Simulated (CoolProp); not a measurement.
R1234ze(E) at 367.37 K and 4.02 MPa flows at 21 m/s in a round tube of 6 mm bore and 15 µm roughness, fully developed (64/Re and Nu = 3.66 if laminar; Colebrook and Gnielinski if turbulent). Each further row changes one setting.

Model: reference Helmholtz-energy equation of state, Thol 2016, in CoolProp.

| case | Reynolds number | Darcy friction factor | pressure drop (Pa/m) | heat-transfer coefficient (W/(m² K)) | mass flow (kg/h) |
|---|---|---|---|---|---|
| as stated | 1330000 | 0.0250 | 814000 | 62900 | 1890 |
| velocity 42 m/s | 2670000 | 0.0249 | 3250000 | 126000 | 3790 |
| diameter 12 mm | 2670000 | 0.0208 | 339000 | 54500 | 7580 |

Viscosity comes from a separate model (Bell 2016), an estimate that may be off by 10 % or more. Thermal conductivity comes from a separate model (Perkins 2011).
